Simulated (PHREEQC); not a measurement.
Part of a PHREEQC output (ion-association model, wateq4f.dat) (species under 1e-09 mol/kgw left out):

```
Initial solution 1.

-----------------------------Solution composition------------------------------

	Elements           Molality       Moles

	As(5)             3.400e-03   3.400e-03
	C(4)              7.400e-04   7.400e-04
	Mn(2)             6.800e-03   6.800e-03
	Na                7.400e-04   7.400e-04
	S(6)              6.800e-03   6.800e-03

----------------------------Description of solution----------------------------

                                       pH  =   3.001      Charge balance
                                       pe  =   4.000
                        Activity of water  =   1.000
                 Ionic strength (mol/kgw)  =   1.945e-02
                       Mass of water (kg)  =   1.000e+00
                 Total alkalinity (eq/kg)  =  -2.660e-03
                       Total CO2 (mol/kg)  =   7.400e-04
                       Temperature (°C)  =  75.00
                  Electrical balance (eq)  =   0.000e+00
 Percent error, 100*(Cat-|An|)/(Cat+|An|)  =   0.00
                               Iterations  =   9
                                  Total H  = 1.110219e+02
                                  Total O  = 5.554850e+01

----------------------------Distribution of species----------------------------

                                               Log       Log       Log    mole V
   Species          Molality    Activity  Molality  Activity     Gamma  cm³/mol

   H+              1.132e-03   9.966e-04    -2.946    -3.001    -0.055      0.00
   H2O             5.551e+01   9.997e-01     1.744    -0.000     0.000     18.48
As(5)         3.400e-03
   H2AsO4-         2.706e-03   2.326e-03    -2.568    -2.633    -0.066     (0)
   H3AsO4          6.933e-04   6.964e-04    -3.159    -3.157     0.002     (0)
   HAsO4-2         3.567e-07   1.946e-07    -6.448    -6.711    -0.263     (0)
C(4)          7.400e-04
   CO2             7.395e-04   7.428e-04    -3.131    -3.129     0.002     (0)
   HCO3-           4.102e-07   3.550e-07    -6.387    -6.450    -0.063     (0)
   MnHCO3+         9.593e-08   8.284e-08    -7.018    -7.082    -0.064     (0)
Mn(2)         6.800e-03
   Mn+2            4.609e-03   2.618e-03    -2.336    -2.582    -0.246     (0)
   MnSO4           2.191e-03   2.201e-03    -2.659    -2.657     0.002     (0)
   MnHCO3+         9.593e-08   8.284e-08    -7.018    -7.082    -0.064     (0)
   MnOH+           2.564e-09   2.214e-09    -8.591    -8.655    -0.064     (0)
Na            7.400e-04
   Na+             7.300e-04   6.288e-04    -3.137    -3.201    -0.065     (0)
   NaSO4-          9.978e-06   8.635e-06    -5.001    -5.064    -0.063     (0)
S(6)          6.800e-03
   SO4-2           3.763e-03   2.089e-03    -2.424    -2.680    -0.256     (0)
   MnSO4           2.191e-03   2.201e-03    -2.659    -2.657     0.002     (0)
   HSO4-           8.356e-04   7.195e-04    -3.078    -3.143    -0.065     (0)
   NaSO4-          9.978e-06   8.635e-06    -5.001    -5.064    -0.063     (0)

------------------------------Saturation indices-------------------------------

  Phase               SI** log IAP   log K(348 K,   1 atm)

  As2O5(cr)       -13.75     -6.31    7.43  As2O5
  Birnessite      -26.18     17.42   43.60  MnO2
  CO2(g)           -1.26     -3.13   -1.87  CO2
  H2(g)           -14.00    -17.34   -3.34  H2
  H2O(g)           -0.40     -0.00    0.40  H2O
  Hausmannite     -26.17     24.27   50.44  Mn3O4
  Manganite       -14.92     10.42   25.34  MnOOH
  Mirabilite       -9.97     -9.08    0.88  Na2SO4:10H2O
  Mn3(AsO4)2:8H2O  -8.84    -37.55  -28.71  Mn3(AsO4)2:8H2O
  MnSO4            -6.30     -5.26    1.04  MnSO4
  Nahcolite        -9.49     -9.65   -0.16  NaHCO3
  Natron          -20.32    -19.98    0.35  Na2CO3:10H2O
  Nsutite         -25.14     17.42   42.56  MnO2
  O2(g)           -40.79    -43.89   -3.10  O2
  Pyrochroite     -11.78      3.42   15.20  Mn(OH)2
  Pyrolusite      -17.10     17.42   34.53  MnO2
  Rhodochrosite    -4.87    -16.16  -11.28  MnCO3
  Rhodochrosite(d)  -5.77    -16.16  -10.39  MnCO3
  Thenardite       -8.84     -9.08   -0.24  Na2SO4
  Thermonatrite   -19.81    -19.98   -0.17  Na2CO3:H2O
  Trona           -26.94    -29.63   -2.69  NaHCO3:Na2CO3:2H2O

**For a gas, SI = log10(fugacity). Fugacity = pressure * phi / 1 atm.
  For ideal gases, phi = 1.
```

### Question
What share of the S does its main species hold, and what mean charge does dissolved S carry?

### Answer
SO4-2 holds 55 % of the S; over all its species the charge per S is -1.23.

No solid was allowed to form. Constants without temperature data keep their 25 °C values here. The database has no arsenate complexes of Mn. Rows of some solids may be left out of the saturation table. The pe isn't typed and stays at its default of 4, so the indices of metals, sulfur and redox gases mean little. Solids whose constants lack an enthalpy keep their 25 °C log K in the table.
